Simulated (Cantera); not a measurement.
# Stirred combustor or abatement burner

A perfectly stirred reactor is fed with 3.35 % C2H6, 18.3 % O2, 69.0 % N2, 9.37 % H2O, at 1.97 atm; it is adiabatic with a 698 K inlet, and is followed from long to short residence time, starting on the burning branch (τ in s: 0.028, 0.016, 0.009, 0.0051, 0.0029, 0.0017, 0.00095, 0.00054, 0.00031, 0.00018, 0.0001, 5.8e-05).

Detailed kinetics in Cantera: GRI-Mech 3.0 (53 species, 325 reactions).

```tsv
τ (s)	T (K)	x C2H6	x O2	x H2O	x H2O2	x CH2CO	x C2H2	x H2
0.028	1930	1.22e-6	0.0646	0.190	1.59e-7	1.58e-6	3.99e-6	0.000248
0.016	1926	1.90e-6	0.0647	0.189	1.87e-7	2.53e-6	5.29e-6	0.000334
0.0090	1921	2.95e-6	0.0648	0.189	2.27e-7	3.99e-6	6.79e-6	0.000461
0.0051	1913	4.50e-6	0.0650	0.188	2.77e-7	6.08e-6	8.36e-6	0.000638
0.0029	1903	6.83e-6	0.0652	0.188	3.40e-7	9.02e-6	9.99e-6	0.000879
0.0017	1891	1.01e-5	0.0656	0.187	4.13e-7	1.28e-5	1.16e-5	0.00118
0.00095	1873	1.57e-5	0.0662	0.186	5.09e-7	1.83e-5	1.33e-5	0.00159
0.00054	1850	2.45e-5	0.0672	0.185	6.24e-7	2.55e-5	1.50e-5	0.00209
0.00031	1822	3.91e-5	0.0685	0.183	7.64e-7	3.55e-5	1.71e-5	0.00265
0.00018	1785	6.49e-5	0.0707	0.182	9.39e-7	5.03e-5	2.00e-5	0.00328
0.00010	1728	0.000128	0.0747	0.180	1.20e-6	8.09e-5	2.73e-5	0.00403
5.8e-5	698	0.0335	0.183	0.0937	<1e-12	<1e-12	<1e-12	<1e-12
```
x: mole fraction; the columns are a selection and need not sum to one.
